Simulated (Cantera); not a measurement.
**Reactions in the system C-H-Mg-O**

Source: NASA polynomial tables (part measured, part estimated), evaluated in Cantera. Values are per mole of reaction as written; species without (g) are pure solids or liquids, kept so even where they would boil at 1 bar.

2 MgCO3 + 3 H2(g) → 2 CH3(g) + 2 O3(g) + 2 Mg(g)

```
T (K)  ΔH° (kJ)  ΔS° (J/K)  ΔG° (kJ)  log10 K
-----  --------  ---------  --------  -------
300      3094.9      639.3    2903.1  -505.47
473      3085.8      615.6    2794.6  -308.61
498      3084.3      612.5    2779.3  -291.51
523      3082.7      609.4    2764.0  -276.05
548      3081.2      606.5    2748.8  -262.01
573      3079.5      603.6    2733.7  -249.20
598      3077.9      600.7    2718.6  -237.46
623      3076.2      598.0    2703.6  -226.68
648      3074.5      595.3    2688.7  -216.73
673      3072.7      592.6    2673.9  -207.53
698      3070.9      590.1    2659.1  -198.99
723      3069.2      587.5    2644.4  -191.04
```

4 Mg(g) + 4 OH(g) + 2 C → 4 MgO + C2H4(g)

```csv
T (K),ΔH° (kJ),ΔS° (J/K),ΔG° (kJ),log10 K
300,-3098.3,-1014.1,-2794.1,486.49
473,-3099.4,-1017.7,-2618.1,289.12
498,-3099.1,-1017.1,-2592.6,271.93
523,-3098.8,-1016.3,-2567.2,256.40
548,-3098.3,-1015.4,-2541.8,242.28
573,-3097.7,-1014.4,-2516.5,229.40
598,-3097.1,-1013.4,-2491.1,217.59
623,-3096.4,-1012.3,-2465.8,206.74
648,-3095.7,-1011.1,-2440.5,196.72
673,-3094.9,-1010.0,-2415.2,187.45
698,-3094.1,-1008.8,-2390.0,178.85
723,-3093.3,-1007.6,-2364.8,170.85
```

3 MgO + 3 C3H8(g) → 2 Mg + 8 CH3(g) + MgCO3

```json
[
 {"T (K)": "300", "ΔH° (kJ)": "2181.5", "ΔS° (J/K)": "791.8", "ΔG° (kJ)": "1943.9", "log10 K": "-338.46"},
 {"T (K)": "473", "ΔH° (kJ)": "2194.1", "ΔS° (J/K)": "825.9", "ΔG° (kJ)": "1803.4", "log10 K": "-199.15"},
 {"T (K)": "498", "ΔH° (kJ)": "2195.2", "ΔS° (J/K)": "828.2", "ΔG° (kJ)": "1782.7", "log10 K": "-186.98"},
 {"T (K)": "523", "ΔH° (kJ)": "2196.2", "ΔS° (J/K)": "830.1", "ΔG° (kJ)": "1762.0", "log10 K": "-175.98"},
 {"T (K)": "548", "ΔH° (kJ)": "2197.0", "ΔS° (J/K)": "831.7", "ΔG° (kJ)": "1741.2", "log10 K": "-165.97"},
 {"T (K)": "573", "ΔH° (kJ)": "2197.7", "ΔS° (J/K)": "832.9", "ΔG° (kJ)": "1720.4", "log10 K": "-156.83"},
 {"T (K)": "598", "ΔH° (kJ)": "2198.2", "ΔS° (J/K)": "833.9", "ΔG° (kJ)": "1699.6", "log10 K": "-148.45"},
 {"T (K)": "623", "ΔH° (kJ)": "2198.7", "ΔS° (J/K)": "834.7", "ΔG° (kJ)": "1678.7", "log10 K": "-140.75"},
 {"T (K)": "648", "ΔH° (kJ)": "2199.1", "ΔS° (J/K)": "835.3", "ΔG° (kJ)": "1657.8", "log10 K": "-133.63"},
 {"T (K)": "673", "ΔH° (kJ)": "2199.4", "ΔS° (J/K)": "835.7", "ΔG° (kJ)": "1637.0", "log10 K": "-127.05"},
 {"T (K)": "698", "ΔH° (kJ)": "2199.6", "ΔS° (J/K)": "836.1", "ΔG° (kJ)": "1616.1", "log10 K": "-120.94"},
 {"T (K)": "723", "ΔH° (kJ)": "2199.8", "ΔS° (J/K)": "836.3", "ΔG° (kJ)": "1595.2", "log10 K": "-115.24"}
]
```
